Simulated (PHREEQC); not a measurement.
Predominance of Fe at 25 °C: total Fe 0.0003 mol/kgw, in an inert sodium salt; pH is set by adding NaOH or an inert acid, and the ionic strength runs from 0.10 to 0.24 mol/kgw over the map. No CO2 enters from the air. The second axis is pe, inside the stability field of water, with full redox equilibrium. The run lets Hematite, Magnetite precipitate or redissolve, and no other solid.  Each point names the form that holds most of the Fe.

All values are PHREEQC results (ion-association model, wateq4f.dat), not measurements.

Problem. Which form predominates at each of these points? (1) pH 9, pe -7 (Eh -0.41 V); (2) pH 11, pe -6 (Eh -0.35 V); (3) pH 5, pe 13 (Eh 0.77 V); (4) pH 8, pe -6 (Eh -0.35 V); (5) pH 1, pe 8 (Eh 0.47 V); (6) pH 1, pe 3 (Eh 0.18 V).

Solution. (1) Magnetite (solid); (2) Hematite (solid); (3) Hematite (solid); (4) Magnetite (solid); (5) Fe+2; (6) Fe+2.

Phases and species missing from the database can't appear, and slow reactions may keep a real system off this map.  Solid Fe(OH)2 and iron metal are not in the database.
